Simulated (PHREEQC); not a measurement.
PHREEQC input (ion-association model, wateq4f.dat):

```
SOLUTION_MASTER_SPECIES
  An  An-  0  An  62.0  # stands for a non-complexing anion
SOLUTION_SPECIES
  An- = An-
    -log_k 0
    -gamma 3.0 0
PHASES
  Fix_H+
    H+ = H+
    -log_k 0
SOLUTION 1
  temp 25
  units mmol/kgw
  pH 7 charge
  Cl 4.236
  Ba 0.018
  Cu(2) 2.28
  S(6) 0.18
  Na 100
  An 100
END
SELECTED_OUTPUT 1
  -reset false
  -pH true
  -pe true
  -ionic_strength true
  -water true
  -totals Ba Cl Cu Na S Cu(1) Cu(2) S(-2) S(6)
  -molalities Hfo_wOH Hfo_wOH2+ Hfo_wO- Hfo_sOH Hfo_sOH2+ Hfo_sO- Hfo_wSO4- Hfo_wOHSO4-2 Hfo_sOHBa+2 Hfo_wOBa+
    Hfo_sOCu+ Hfo_wOCu+
  -saturation_indices Barite Tenorite Brochantite Antlerite Atacamite Halite Mirabilite Chalcanthite
USER_PUNCH 1
  -headings sigma psi
  10 PUNCH EDL("sigma", "Hfo"), EDL("psi", "Hfo")
PRINT
  -reset false
USE solution 1
SURFACE 1
  Hfo_wOH 0.00853933 600 3.8
  Hfo_sOH 0.000213483
EQUILIBRIUM_PHASES 1
  Fix_H+ -3 HAn 10
    -force_equality true
  O2(g) -0.68 10
END
# ... the last block is repeated for the other 12 points of pH, with NaOH or the acid as the point needs
```

Selected output (columns that matter, 13 of 13 rows; pH added in front):

```
pH	mu	Ba	Cl	Cu	Na	S	si_Barite	si_Tenorite	si_Brochantite	si_Antlerite	si_Atacamite	si_Halite	si_Mirabilite	si_Chalcanthite
3	0.11219	1.8e-05	0.004236	0.0022714	0.1	2.4262e-07	-2.3853	-4.6788	-16.749	-12.638	-6.955	-5.1879	-8.2927	-7.5954
3.67	0.1107	1.8e-05	0.004236	0.0021642	0.1	2.7052e-07	-2.3214	-3.3582	-12.744	-9.9542	-4.983	-5.1869	-8.2296	-7.5527
4.33	0.10855	1.8e-05	0.004236	0.0016926	0.1	4.2337e-07	-2.1147	-2.1425	-8.9974	-7.4233	-3.2107	-5.1852	-8.0241	-7.453
5	0.10423	1.8e-05	0.004236	0.00050266	0.1	9.521e-07	-1.7395	-1.3251	-6.6981	-5.9415	-2.2435	-5.1816	-7.6517	-7.606
5.67	0.10237	1.7999e-05	0.004236	5.3478e-05	0.10022	2.9316e-06	-1.2418	-0.9576	-6.073	-5.6838	-2.1776	-5.1791	-7.1531	-8.0831
6.33	0.10296	1.7996e-05	0.0042359	5.1303e-06	0.10156	1.173e-05	-0.6417	-0.675	-5.6613	-5.5548	-2.2726	-5.1738	-6.541	-8.5194
7	0.10354	1.7979e-05	0.0042358	8.1877e-07	0.10261	5.0275e-05	-0.0131	-0.3801	-5.191	-5.3794	-2.353	-5.1697	-5.9018	-8.9338
7.67	0.10414	1.7868e-05	0.0042357	7.191e-07	0.10353	0.00013363	0.4046	-0.1012	-4.9921	-5.4594	-2.4655	-5.1664	-5.4713	-9.5716
8.33	0.10455	1.6903e-05	0.0042357	1.1129e-06	0.10422	0.00017414	0.4931	0.116	-5.3295	-6.0139	-2.6913	-5.1638	-5.3518	-10.56
9	0.10484	1.0694e-05	0.0042356	1.7233e-06	0.10481	0.00017951	0.3063	0.308	-5.8886	-6.7651	-2.9773	-5.1616	-5.3346	-11.696
9.67	0.1052	2.3644e-06	0.0042356	2.9014e-06	0.10549	0.00017994	-0.3492	0.5345	-6.3225	-7.4254	-3.1946	-5.159	-5.3288	-12.809
10.33	0.10581	3.6481e-07	0.0042355	6.0357e-06	0.10652	0.00017998	-1.163	0.8521	-6.3732	-7.7937	-3.2196	-5.1552	-5.3221	-13.813
11	0.10735	7.8264e-08	0.0042354	1.9324e-05	0.10855	0.00017998	-1.8372	1.3548	-5.7054	-7.6286	-2.8848	-5.1481	-5.31	-14.653
```

Along this series the solution becomes supersaturated in solids that the run did not let form, among them Barite, Tenorite. The database's constant for dissolved Cu(OH)2 is higher than later reviews accept. The oxide is taken as insoluble; below pH 4 it would dissolve.
